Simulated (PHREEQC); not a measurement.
# Brackish or sea water

Model water analysis in mmol/kgw, 25 °C, pH 7.48: Na 93.1; K 28.4; Ca 2.18; Mg 2.87; Cl 102; S(6) 17.4; Alkalinity (meq/kgw) 0.000417; Li 1.69; Ba 0.02; Sr 0.387.

Cl is adjusted to close the charge balance.
Valence states are taken as typed.

Model: Pitzer model, pitzer.dat, run in PHREEQC.

This is a speciation only: nothing precipitates in the calculation.

**Question.** Predict the specific conductance, osmotic coefficient, density.

**Answer.** specific conductance 13800 µS/cm; osmotic coefficient 0.895; density 1.003 g/cm³.

**Question.** In which forms is C present?

**Answer.** HCO3- 94 %, CO2 5.4 % of the C.

Examples of supersaturated solids here: Barite, Celestite. Others may be too.
